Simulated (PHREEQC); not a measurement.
Predominance of Cd at 25 °C: total Cd 0.0004 mol/kgw, in an inert sodium salt; pH is set by adding NaOH or an inert acid, and the ionic strength runs from 0.0031 to 0.53 mol/kgw over the map. No CO2 enters from the air. The second axis is log10 of total C(4) in mol/kgw; Cd is present as Cd, under 0.21 atm of O2. The run lets Cd(OH)2, Otavite precipitate or redissolve, and no other solid.  Each point names the form that holds most of the Cd.

Equilibrium calculation in PHREEQC: ion-association model, wateq4f.dat.

### Question
Which form predominates at each of these points? (1) pH 7.75, log total C(4) -1.67; (2) pH 2.5, log total C(4) -4; (3) pH 4, log total C(4) -1.67.

### Answer
(1) Otavite (solid); (2) Cd+2; (3) Cd+2.

Phases and species missing from the database can't appear, and slow reactions may keep a real system off this map.
